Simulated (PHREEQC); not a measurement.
A made-up water analysis in mg/L, 25 °C, pH 2.4, pe 9.5:

| constituent | mg/L |
|---|---|
| Na | 16.4 |
| K | 42.2 |
| Ca | 63.4 |
| Mg | 116 |
| Cl | 101 |
| S(6) as SO4 | 953 |
| F | 2.55 |

Valence states are taken as typed.

Equilibrium calculation in PHREEQC: ion-association model, phreeqc.dat.

Problem. Give the saturation index SI = log(IAP/K) of Gypsum (CaSO4:2H2O), Fluorite (CaF2), before anything precipitates. Which could form?

Solution. Gypsum -1.07; Fluorite -2.05. All of them are undersaturated. (pH 2.40.)
